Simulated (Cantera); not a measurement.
**Adiabatic ignition**

An adiabatic, constant-volume homogeneous reactor starts with 15.2 % CH4, 17.9 % O2, 67.0 % N2, at 1775 K and 0.470 bar.

Detailed kinetics in Cantera: GRI-Mech 3.0 (53 species, 325 reactions).

| t (s) | T (K) | P (bar) | x CH4 | x O2 | x H2O2 | x CH2CO | x CH2O |
|---|---|---|---|---|---|---|---|
| 1.00e-6 | 1775 | 0.470 | 0.152 | 0.179 | 6.40e-9 | <1e-12 | 1.69e-8 |
| 3.05e-6 | 1775 | 0.470 | 0.151 | 0.179 | 3.98e-8 | <1e-12 | 2.13e-7 |
| 9.32e-6 | 1775 | 0.470 | 0.151 | 0.179 | 1.64e-7 | <1e-12 | 2.41e-6 |
| 2.85e-5 | 1774 | 0.470 | 0.151 | 0.179 | 4.56e-7 | 2.48e-10 | 2.81e-5 |
| 8.69e-5 | 1774 | 0.470 | 0.150 | 0.178 | 9.56e-7 | 1.30e-7 | 0.000365 |
| 0.000265 | 2995 | 0.912 | 0.000186 | 0.00629 | 3.62e-7 | 3.92e-5 | 6.36e-5 |
| 0.000809 | 2900 | 0.894 | <1e-12 | 0.00191 | 8.08e-8 | <1e-12 | 4.04e-9 |
| 0.00247 | 2896 | 0.892 | <1e-12 | 0.00183 | 7.83e-8 | <1e-12 | 4.05e-9 |
| 0.00754 | 2896 | 0.892 | <1e-12 | 0.00183 | 7.82e-8 | <1e-12 | 4.05e-9 |
| 0.0230 | 2896 | 0.892 | <1e-12 | 0.00183 | 7.82e-8 | <1e-12 | 4.05e-9 |
| 0.0703 | 2896 | 0.892 | <1e-12 | 0.00183 | 7.82e-8 | <1e-12 | 4.05e-9 |
| 0.215 | 2896 | 0.892 | <1e-12 | 0.00183 | 7.82e-8 | <1e-12 | 4.05e-9 |
| 0.655 | 2896 | 0.892 | <1e-12 | 0.00183 | 7.82e-8 | <1e-12 | 4.05e-9 |
| 2.00 | 2896 | 0.892 | <1e-12 | 0.00183 | 7.82e-8 | <1e-12 | 4.05e-9 |
x: mole fraction; the columns are a selection and need not sum to one.

The time of steepest temperature rise is 0.262 ms and the temperature at 2.00 s is 2896 K. The equilibrium temperature comes out as 2896 K, the x(CH4) at 2.00 s is <1e-12 (gas-phase equilibrium <1e-12) and the x(O2) at 2.00 s comes out as 0.00183 (gas-phase equilibrium 0.00183). The x(H2O2) at 2.00 s comes out as 7.82e-8 (gas-phase equilibrium 7.82e-8).
